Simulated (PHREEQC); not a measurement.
PHREEQC input (ion-association model, wateq4f.dat):

```
SOLUTION_SPECIES
  PO4-3 + 3H+ = H3PO4  # constants of phreeqc.dat
    -log_k 21.721
    -delta_h -10.1 kJ
SOLUTION 1
  temp 25
  units mol/kgw
  pH 7 charge
  P 0.18
  F 0.024
END
```

Output:

```
Initial solution 1.

-----------------------------Solution composition------------------------------

	Elements           Molality       Moles

	F                 2.400e-02   2.400e-02
	P                 1.800e-01   1.800e-01

----------------------------Description of solution----------------------------

                                       pH  =   1.495      Charge balance
                                       pe  =   4.000
                        Activity of water  =   0.996
                 Ionic strength (mol/kgw)  =   3.696e-02
                       Mass of water (kg)  =   1.000e+00
                 Total alkalinity (eq/kg)  =  -2.040e-01
                       Temperature (°C)  =  25.00
                  Electrical balance (eq)  =   6.557e-16
 Percent error, 100*(Cat-|An|)/(Cat+|An|)  =   0.00
                               Iterations  =  12
                                  Total H  = 1.115764e+02
                                  Total O  = 5.622622e+01

----------------------------Distribution of species----------------------------

                                               Log       Log       Log    mole V
   Species          Molality    Activity  Molality  Activity     Gamma  cm³/mol

   H+              3.696e-02   3.200e-02    -1.432    -1.495    -0.063      0.00
   OH-             3.748e-13   3.116e-13   -12.426   -12.506    -0.080     (0)
   H2O             5.551e+01   9.959e-01     1.744    -0.002     0.000     18.07
F             2.400e-02
   HF              2.105e-02   2.123e-02    -1.677    -1.673     0.004     (0)
   H2F2            1.165e-03   1.175e-03    -2.934    -2.930     0.004     (0)
   F-              5.322e-04   4.424e-04    -3.274    -3.354    -0.080     (0)
   HF2-            4.336e-05   3.604e-05    -4.363    -4.443    -0.080     (0)
H(0)          1.438e-14
   H2              7.188e-15   7.250e-15   -14.143   -14.140     0.004     (0)
O(0)          0.000e+00
   O2              0.000e+00   0.000e+00   -64.108   -64.104     0.004     (0)
P             1.800e-01
   H3PO4           1.436e-01   1.448e-01    -0.843    -0.839     0.004     (0)
   H2PO4-          3.638e-02   3.074e-02    -1.439    -1.512    -0.073     (0)
   HPO4-2          1.185e-07   5.965e-08    -6.926    -7.224    -0.298     (0)
   PO4-3           3.936e-18   8.403e-19   -17.405   -18.076    -0.671     (0)

------------------------------Saturation indices-------------------------------

  Phase               SI** log IAP   log K(298 K,   1 atm)

  H2(g)           -10.99    -14.14   -3.15  H2
  H2O(g)           -1.51     -0.00    1.51  H2O
  O2(g)           -61.21    -64.10   -2.89  O2

**For a gas, SI = log10(fugacity). Fugacity = pressure * phi / 1 atm.
  For ideal gases, phi = 1.
```

Precipitation was switched off in this run. Complexes and solids missing from the database can't appear. wateq4f.dat counts part of the HF as a dimer, H2F2, which phreeqc.dat doesn't know; its constant is uncertain. H3PO4, which wateq4f.dat lacks, is added to it with the constant of phreeqc.dat. Rows of some solids may be left out of the saturation table. The pe isn't typed and stays at its default of 4, so the indices of metals, sulfur and redox gases mean little.
